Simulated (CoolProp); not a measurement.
The fluid at 361.65 K and 1.08 MPa is throttled through a valve to 0.505 MPa with no heat exchange. The same conditions are run with several fluids, on thermodynamics alone (safety and materials aside).

The numbers come from the reference Helmholtz-energy equation of state of each fluid (propyne: Polt 1992; cyclopropane: Polt 1992; C2F6 (R116): Lemmon 2006; CF3OCH3 (HFE-143m): Akasaka 2012; CH3F (R41): Lemmon 2006) in CoolProp. The equations of Platzer and Polt are older, rougher fits.

```tsv
fluid	temperature change (K)	final density (kg/m³)
propyne	-8.1	7.24
cyclopropane	-7.5	7.57
C2F6 (R116)	-3.0	24.0
CF3OCH3 (HFE-143m)	-8.0	18.4
CH3F (R41)	-6.1	5.95
```
